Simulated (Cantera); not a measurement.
A freely propagating, adiabatic, planar premixed flame of 7.13 % C2H4, 19.5 % O2, 73.4 % N2, equivalence ratio 1.1, unburnt at 475 K and 60000 Pa; mixture-averaged transport, grid criteria slope 0.08 and curve 0.16, no radiation.

Model: GRI-Mech 3.0 (53 species, 325 reactions), integrated in Cantera. GRI-Mech 3.0 was tuned for natural gas; its chemistry of ethylene as a main component is partial and can be far from experiment. Burning velocities carry a grid error of a few per cent, more on coarse grids.

**Question.** Predict: laminar burning velocity; thermal thickness; peak x(HO2); peak x(O); peak x(HCN).

**Answer.** 
```
Property                    Result
------------------------  --------
laminar burning velocity  195 cm/s
thermal thickness         0.376 mm
peak x(HO2)               0.000754
peak x(O)                  0.00807
peak x(HCN)                5.72e-6
```
